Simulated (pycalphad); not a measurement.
All values are pycalphad results on the COST 507 light-alloy database (1999) (1 atm), not direct measurements. The data set is of 1999 and partly superseded. Phase fractions are per mole of atoms. Diffusion is slow at the low end, where real alloys seldom reach equilibrium.

### Question
Give the equilibrium state of B-45N (at.%) at 700 K.

### Answer
```
T = 700.00 K, P = 101325 Pa, N = 1 mol of atoms
G = -119434 J/mol, H = -106109 J/mol, S = 19.04 J/(mol K)  (SER reference)
chemical potentials (J/mol): B -7210, N -256597
phase             fraction       x(B)       x(N)
BN_HP4              0.9000     0.5000     0.5000
BETA_RHOMBO_B       0.1000     1.0000       none
```

### Question
Give the equilibrium state of B-45N (at.%) at 2400 K.

### Answer
BN_HP4, fraction 0.900, with 50.0 N at.%; LIQUID, fraction 0.100, with <0.01 N at.%.

Database names, with the compositions (at.%) that they take in these runs: BN_HP4: B 50 N 50. BETA_RHOMBO_B is β-boron. An entry "none" or "no" means that the model of the phase leaves that element out.
